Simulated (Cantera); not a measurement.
# Si + HBr + N₂ (silicon etching in halogen gases)

A closed system holds: 1 mol Si, 2.7 mol HBr, 0.16 mol N₂, equilibrated at 13.3 mbar.

Method: chemical equilibrium by Gibbs-energy minimisation in Cantera with the NASA 1993 tables (ideal gas, pure condensed phases). Candidate condensed phases: Br₂, Si, Si₃N₄; 28 gas species. N₂ is the only nitrogen source here; it is nearly inert below about 1500 K, so the nitride shown seldom forms there in practice. Mutual solubility and eutectic melting of coexisting phases are not modelled. The tables' values for SiBr₃, SiBr are old estimates; treat these amounts as uncertain. Rates play no part.

```tsv
T (°C)	x H₂	x HBr	x SiBr₂	x SiBr₄	x N₂	x SiBr₃	x Br	x SiHBr₃	n Si(s)	n Si₃N₄(s)
750	0.605	0.0805	0.0123	0.288	3.36e-9	0.00413	5.21e-6	0.0106	0.106	0.0800
825	0.565	0.126	0.0382	0.252	6.70e-8	0.00882	2.87e-5	0.00970	0.101	0.0800
900	0.512	0.176	0.0948	0.193	9.07e-7	0.0152	0.000122	0.00785	0.0644	0.0800
975	0.452	0.227	0.173	0.122	1.14e-5	0.0199	0.000432	0.00517	0	0.0800
1050	0.386	0.307	0.212	0.0708	0.000234	0.0200	0.00145	0.00277	0	0.0797
1125	0.340	0.358	0.244	0.0332	0.00253	0.0172	0.00382	0.00137	0	0.0767
1200	0.323	0.355	0.276	0.0118	0.0127	0.0125	0.00764	0.000629	0	0.0628
1275	0.333	0.304	0.308	0.00320	0.0311	0.00783	0.0119	0.000269	0	0.0367
```
x: gas mole fraction; n: condensed amount in mol.

From 750 °C to 900 °C the condensed part is Si(s) + Si₃N₄(s). From 975 °C to 1275 °C the condensed part is Si₃N₄(s). The main Si-bearing gas is SiBr₄ at 750 °C and SiBr₂ at 1275 °C. The share of Si in condensed phases is highest at 750 °C (34.6 %) and lowest at 1275 °C (11.0 %).
